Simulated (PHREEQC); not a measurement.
PHREEQC input (ion-association model, phreeqc.dat):

```
SOLUTION 1
  temp 15
  units mol/kgw
  pH 7 charge
  Cl 0.12404
  Cu(2) 0.062
  Na 4e-05
END
```

Output (species under 1e-12 mol/kgw left out):

```
Initial solution 1.

-----------------------------Solution composition------------------------------

	Elements           Molality       Moles

	Cl                1.240e-01   1.240e-01
	Cu(2)             6.200e-02   6.200e-02
	Na                4.000e-05   4.000e-05

----------------------------Description of solution----------------------------

                                       pH  =   4.471      Charge balance
                                       pe  =   4.000
    Specific Conductance (µS/cm,  15°C)  = 8921
                        Density (g/cm³)  =   1.00674
                               Volume (L)  =   1.00158
                        Activity of water  =   0.997
                 Ionic strength (mol/kgw)  =   1.779e-01
                       Mass of water (kg)  =   1.000e+00
                 Total alkalinity (eq/kg)  =   3.079e-15
                       Temperature (°C)  =  15.00
                  Electrical balance (eq)  =   6.109e-15
 Percent error, 100*(Cat-|An|)/(Cat+|An|)  =   0.00
                               Iterations  =   9
                                  Total H  = 1.110125e+02
                                  Total O  = 5.550626e+01

----------------------------Distribution of species----------------------------

                                               Log       Log       Log    mole V
   Species          Molality    Activity  Molality  Activity     Gamma  cm³/mol

   H+              4.206e-05   3.384e-05    -4.376    -4.471    -0.094      0.00
   OH-             1.856e-10   1.336e-10    -9.731    -9.874    -0.143     -4.10
   H2O             5.551e+01   9.969e-01     1.744    -0.001     0.000     18.03
Cl            1.240e-01
   Cl-             1.199e-01   8.729e-02    -0.921    -1.059    -0.138     18.01
   CuCl+           3.867e-03   2.825e-03    -2.413    -2.549    -0.136      4.06
   CuCl2           1.136e-04   1.184e-04    -3.944    -3.927     0.018     17.53
   CuCl3-          4.179e-08   3.053e-08    -7.379    -7.515    -0.136     (0)
   CuCl4-2         3.332e-11   1.051e-11   -10.477   -10.978    -0.501     (0)
Cu(2)         6.200e-02
   Cu+2            5.798e-02   1.995e-02    -1.237    -1.700    -0.463    -25.81
   CuCl+           3.867e-03   2.825e-03    -2.413    -2.549    -0.136      4.06
   CuCl2           1.136e-04   1.184e-04    -3.944    -3.927     0.018     17.53
   Cu2(OH)2+2      1.666e-05   5.412e-06    -4.778    -5.267    -0.488     (0)
   CuOH+           8.047e-06   5.878e-06    -5.094    -5.231    -0.136     (0)
   Cu(OH)2         3.473e-07   3.618e-07    -6.459    -6.442     0.018     (0)
   CuCl3-          4.179e-08   3.053e-08    -7.379    -7.515    -0.136     (0)
   CuCl4-2         3.332e-11   1.051e-11   -10.477   -10.978    -0.501     (0)
Na            4.000e-05
   Na+             4.000e-05   3.028e-05    -4.398    -4.519    -0.121     -1.54

------------------------------Saturation indices-------------------------------

  Phase               SI** log IAP   log K(288 K,   1 atm)

  H2(g)           -16.97    -20.05   -3.07  H2
  H2O(g)           -1.77     -0.00    1.77  H2O
  Halite           -7.14     -5.58    1.56  NaCl
  O2(g)           -52.82    -55.63   -2.81  O2

**For a gas, SI = log10(fugacity). Fugacity = pressure * phi / 1 atm.
  For ideal gases, phi = 1.
```

No solid was allowed to form. Complexes and solids missing from the database can't appear. Rows of some solids may be left out of the saturation table. The pe isn't typed and stays at its default of 4, so the indices of metals, sulfur and redox gases mean little. Solids whose constants lack an enthalpy keep their 25 °C log K in the table.
